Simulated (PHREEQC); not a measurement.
PHREEQC input (ion-association model, wateq4f.dat):

```
SOLUTION 1
  temp 30
  units mg/L
  pH 3.65
  pe 11.4
  Na 30.5
  K 10.3
  Ca 92.2
  Mg 95.6
  Cl 88.7
  S(6) 618 as SO4
  N(5) 18.8 as NO3
  Al 3.88
  Cu(2) 24.3
END
```

Output (species under 1e-10 mol/kgw left out):

```
Initial solution 1.

-----------------------------Solution composition------------------------------

	Elements           Molality       Moles

	Al                1.439e-04   1.439e-04
	Ca                2.303e-03   2.303e-03
	Cl                2.504e-03   2.504e-03
	Cu(2)             3.828e-04   3.828e-04
	K                 2.637e-04   2.637e-04
	Mg                3.936e-03   3.936e-03
	N(5)              3.035e-04   3.035e-04
	Na                1.328e-03   1.328e-03
	S(6)              6.440e-03   6.440e-03

----------------------------Description of solution----------------------------

                                       pH  =   3.650
                                       pe  =  11.400
                        Activity of water  =   1.000
                 Ionic strength (mol/kgw)  =   2.125e-02
                       Mass of water (kg)  =   1.000e+00
                 Total alkalinity (eq/kg)  =  -3.240e-04
                       Temperature (°C)  =  30.00
                  Electrical balance (eq)  =  -9.641e-05
 Percent error, 100*(Cat-|An|)/(Cat+|An|)  =  -0.41
                               Iterations  =   6
                                  Total H  = 1.110128e+02
                                  Total O  = 5.553289e+01

----------------------------Distribution of species----------------------------

                                               Log       Log       Log    mole V
   Species          Molality    Activity  Molality  Activity     Gamma  cm³/mol

   H+              2.526e-04   2.239e-04    -3.598    -3.650    -0.052      0.00
   H2O             5.551e+01   9.997e-01     1.744    -0.000     0.000     18.09
Al            1.439e-04
   AlSO4+          1.034e-04   8.974e-05    -3.985    -4.047    -0.062     (0)
   Al+3            3.081e-05   1.041e-05    -4.511    -4.983    -0.471     (0)
   Al(SO4)2-       8.562e-06   7.429e-06    -5.067    -5.129    -0.062     (0)
   AlOH+2          1.102e-06   6.368e-07    -5.958    -6.196    -0.238     (0)
   Al(OH)2+        3.904e-08   3.404e-08    -7.408    -7.468    -0.060     (0)
   AlHSO4+2        3.312e-09   1.868e-09    -8.480    -8.729    -0.249     (0)
Ca            2.303e-03
   Ca+2            1.761e-03   1.017e-03    -2.754    -2.993    -0.238     (0)
   CaSO4           5.409e-04   5.436e-04    -3.267    -3.265     0.002     (0)
   CaHSO4+         8.782e-07   7.610e-07    -6.056    -6.119    -0.062     (0)
Cl            2.504e-03
   Cl-             2.503e-03   2.160e-03    -2.602    -2.665    -0.064     (0)
   CuCl+           1.451e-06   1.255e-06    -5.838    -5.901    -0.063     (0)
   CuCl2           1.528e-09   1.536e-09    -8.816    -8.814     0.002     (0)
Cu(2)         3.828e-04
   Cu+2            2.901e-04   1.697e-04    -3.538    -3.770    -0.233     (0)
   CuSO4           9.125e-05   9.169e-05    -4.040    -4.038     0.002     (0)
   CuCl+           1.451e-06   1.255e-06    -5.838    -5.901    -0.063     (0)
   CuOH+           8.757e-09   7.576e-09    -8.058    -8.121    -0.063     (0)
   CuCl2           1.528e-09   1.536e-09    -8.816    -8.814     0.002     (0)
K             2.637e-04
   K+              2.587e-04   2.233e-04    -3.587    -3.651    -0.064     (0)
   KSO4-           5.017e-06   4.374e-06    -5.300    -5.359    -0.060     (0)
Mg            3.936e-03
   Mg+2            2.819e-03   1.648e-03    -2.550    -2.783    -0.233     (0)
   MgSO4           1.117e-03   1.122e-03    -2.952    -2.950     0.002     (0)
N(5)          3.035e-04
   NO3-            3.035e-04   2.610e-04    -3.518    -3.583    -0.066     (0)
Na            1.328e-03
   Na+             1.311e-03   1.138e-03    -2.882    -2.944    -0.061     (0)
   NaSO4-          1.727e-05   1.506e-05    -4.763    -4.822    -0.060     (0)
S(6)          6.440e-03
   SO4-2           4.475e-03   2.559e-03    -2.349    -2.592    -0.243     (0)
   MgSO4           1.117e-03   1.122e-03    -2.952    -2.950     0.002     (0)
   CaSO4           5.409e-04   5.436e-04    -3.267    -3.265     0.002     (0)
   AlSO4+          1.034e-04   8.974e-05    -3.985    -4.047    -0.062     (0)
   CuSO4           9.125e-05   9.169e-05    -4.040    -4.038     0.002     (0)
   HSO4-           7.175e-05   6.225e-05    -4.144    -4.206    -0.062     (0)
   NaSO4-          1.727e-05   1.506e-05    -4.763    -4.822    -0.060     (0)
   Al(SO4)2-       8.562e-06   7.429e-06    -5.067    -5.129    -0.062     (0)
   KSO4-           5.017e-06   4.374e-06    -5.300    -5.359    -0.060     (0)
   CaHSO4+         8.782e-07   7.610e-07    -6.056    -6.119    -0.062     (0)
   AlHSO4+2        3.312e-09   1.868e-09    -8.480    -8.729    -0.249     (0)

------------------------------Saturation indices-------------------------------

  Phase               SI** log IAP   log K(303 K,   1 atm)

  Al(OH)3(a)       -4.51      5.97   10.48  Al(OH)3
  AlumK            -8.74    -13.82   -5.08  KAl(SO4)2:12H2O
  Alunite           0.12     -1.88   -2.01  KAl3(SO4)2(OH)6
  Antlerite        -7.59      0.70    8.29  Cu3(OH)4SO4
  Atacamite        -6.37      0.74    7.11  Cu2(OH)3Cl
  Basaluminite     -8.72     13.98   22.70  Al4(OH)10SO4
  Boehmite         -2.28      5.97    8.24  AlOOH
  Brochantite     -11.11      4.23   15.34  Cu4(OH)6SO4
  Brucite         -12.00      4.52   16.51  Mg(OH)2
  Chalcanthite     -3.74     -6.36   -2.62  CuSO4:5H2O
  Cu(OH)2          -4.93      3.53    8.46  Cu(OH)2
  Cu2(OH)3NO3      -9.20     -0.17    9.03  Cu2(OH)3NO3
  CuOCuSO4        -13.93     -2.83   11.10  CuO:CuSO4
  CuSO4            -9.15     -6.36    2.79  CuSO4
  Diaspore         -0.61      5.97    6.58  AlOOH
  Epsomite         -3.27     -5.38   -2.11  MgSO4:7H2O
  Gibbsite         -1.87      5.97    7.83  Al(OH)3
  Gypsum           -1.00     -5.58   -4.58  CaSO4:2H2O
  H2(g)           -30.10    -33.27   -3.17  H2
  H2O(g)           -1.38     -0.00    1.38  H2O
  Halite           -7.20     -5.61    1.59  NaCl
  Jurbanite        -0.69     -3.92   -3.23  AlOHSO4
  Langite         -12.09      4.23   16.31  Cu4(OH)6SO4:H2O
  Melanothallite  -12.68     -9.10    3.58  CuCl2
  Mirabilite       -7.60     -8.48   -0.88  Na2SO4:10H2O
  O2(g)           -21.32    -24.25   -2.93  O2
  Portlandite     -18.12      4.31   22.43  Ca(OH)2
  Tenorite         -3.91      3.53    7.44  CuO
  Thenardite       -8.29     -8.48   -0.19  Na2SO4

**For a gas, SI = log10(fugacity). Fugacity = pressure * phi / 1 atm.
  For ideal gases, phi = 1.
```

No solid was allowed to form. Complexes and solids missing from the database can't appear. Rows of some solids may be left out of the saturation table.
